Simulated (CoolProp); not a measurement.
The fluid at 314.11 K and 0.171 MPa expands adiabatically to 0.0115 MPa with isentropic efficiency 0.7. The same conditions are run with several fluids, on thermodynamics alone (safety and materials aside).

Computed with CoolProp (reference Helmholtz-energy equation of state of each fluid (R21: Platzer 1990; R410A: Lemmon 2003; R124: de Vries 1995; R1234ze(E): Thol 2016; R236FA: Pan 2012)). The equations of Platzer and Polt are older, rougher fits. Blends and air are pseudo-pure fits.

Task: Rank R21, R410A, R124, R1234ze(E), R236FA by work (kJ/kg), highest first.

Result: R410A (55.3), R21 (39.3), R1234ze(E) (37.9), R124 (31.6), R236FA (29.0)

```json
[
 {"fluid": "R21", "final temperature (K)": "239.7", "final density (kg/m³)": "0.598"},
 {"fluid": "R410A", "final temperature (K)": "240.1", "final density (kg/m³)": "0.420"},
 {"fluid": "R124", "final temperature (K)": "266.8", "final density (kg/m³)": "0.711"},
 {"fluid": "R1234ze(E)", "final temperature (K)": "267.3", "final density (kg/m³)": "0.592"},
 {"fluid": "R236FA", "final temperature (K)": "275.3", "final density (kg/m³)": "0.767"}
]
```
